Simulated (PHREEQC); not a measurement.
Predominance of Cu at 25 °C: total Cu 0.002 mol/kgw, F 0.0018, in an inert sodium salt; pH is set by adding NaOH or an inert acid, and the ionic strength runs from 0.014 to 0.15 mol/kgw over the map. No CO2 enters from the air. The second axis is pe, inside the stability field of water, with full redox equilibrium. The run lets Tenorite, CuF2:2H2O, CuMetal, Cuprite precipitate or redissolve, and no other solid.  Each point names the form that holds most of the Cu.

All values are PHREEQC results (ion-association model, wateq4f.dat), not measurements.

Task: Which form predominates at each of these points? (1) pH 8, pe 11 (Eh 0.65 V); (2) pH 1, pe 17 (Eh 1.01 V); (3) pH 4, pe 0.5 (Eh 0.03 V); (4) pH 6, pe 3.5 (Eh 0.21 V); (5) pH 4, pe 12.5 (Eh 0.74 V).

Result: (1) Tenorite (solid); (2) Cu+2; (3) CuMetal (solid); (4) Cuprite (solid); (5) Cu+2.

Phases and species missing from the database can't appear, and slow reactions may keep a real system off this map.
